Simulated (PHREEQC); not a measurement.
PHREEQC input (ion-association model, phreeqc.dat):

```
SOLUTION 1
  temp 17
  units mol/kgw
  pH 7 charge
  F 0.098439
  Na 3.9e-05
  Si 0.0019
  N(-3) 0.0038
  Cl 0.0031
END
```

Output (species under 1e-08 mol/kgw left out):

```
Initial solution 1.

-----------------------------Solution composition------------------------------

	Elements           Molality       Moles

	Cl                3.100e-03   3.100e-03
	F                 9.844e-02   9.844e-02
	N(-3)             3.800e-03   3.800e-03
	Na                3.900e-05   3.900e-05
	Si                1.900e-03   1.900e-03

----------------------------Description of solution----------------------------

                                       pH  =   1.989      Charge balance
                                       pe  =   4.000
    Specific Conductance (µS/cm,  17°C)  = 3688
                        Density (g/cm³)  =   0.99980
                               Volume (L)  =   1.00239
                        Activity of water  =   0.998
                 Ionic strength (mol/kgw)  =   1.720e-02
                       Mass of water (kg)  =   1.000e+00
                 Total alkalinity (eq/kg)  =  -9.770e-02
                       Temperature (°C)  =  17.00
                  Electrical balance (eq)  =   9.576e-12
 Percent error, 100*(Cat-|An|)/(Cat+|An|)  =   0.00
                               Iterations  =  10
                                  Total H  = 1.111177e+02
                                  Total O  = 5.550622e+01

----------------------------Distribution of species----------------------------

                                               Log       Log       Log    mole V
   Species          Molality    Activity  Molality  Activity     Gamma  cm³/mol

   H+              1.146e-02   1.027e-02    -1.941    -1.989    -0.048      0.00
   H2O             5.551e+01   9.982e-01     1.744    -0.001     0.000     18.04
Cl            3.100e-03
   Cl-             3.100e-03   2.720e-03    -2.509    -2.565    -0.057     17.86
F             9.844e-02
   HF              7.683e-02   7.714e-02    -1.114    -1.113     0.002     12.09
   F-              6.586e-03   5.771e-03    -2.181    -2.239    -0.057     -1.36
   SiF6-2          1.900e-03   1.152e-03    -2.721    -2.939    -0.217     42.32
   HF2-            1.810e-03   1.592e-03    -2.742    -2.798    -0.056     21.71
   NaF             1.134e-07   1.138e-07    -6.945    -6.944     0.002      6.92
N(-3)         3.800e-03
   NH4+            3.800e-03   3.313e-03    -2.420    -2.480    -0.060     17.75
Na            3.900e-05
   Na+             3.889e-05   3.428e-05    -4.410    -4.465    -0.055     -1.81
   NaF             1.134e-07   1.138e-07    -6.945    -6.944     0.002      6.92
Si            1.900e-03
   SiF6-2          1.900e-03   1.152e-03    -2.721    -2.939    -0.217     42.32

------------------------------Saturation indices-------------------------------

  Phase               SI** log IAP   log K(290 K,   1 atm)

  Chalcedony       -8.42    -12.06   -3.65  SiO2
  H2(g)           -12.01    -15.09   -3.08  H2
  H2O(g)           -1.72     -0.00    1.71  H2O
  Halite           -8.59     -7.03    1.56  NaCl
  NH3(g)          -11.96     -9.99    1.97  NH3
  O2(g)           -62.02    -64.85   -2.83  O2
  Quartz           -7.96    -12.06   -4.10  SiO2
  SiO2(a)          -9.28    -12.06   -2.78  SiO2

**For a gas, SI = log10(fugacity). Fugacity = pressure * phi / 1 atm.
  For ideal gases, phi = 1.
```

This is a speciation only: nothing precipitates in the calculation. SiF6-2 is the database's only silicon fluoride. Rows of some solids may be left out of the saturation table. The pe isn't typed and stays at its default of 4, so the indices of metals, sulfur and redox gases mean little. The printed conductance leaves out ions that have no diffusion coefficient in the database. Solids whose constants lack an enthalpy keep their 25 °C log K in the table.
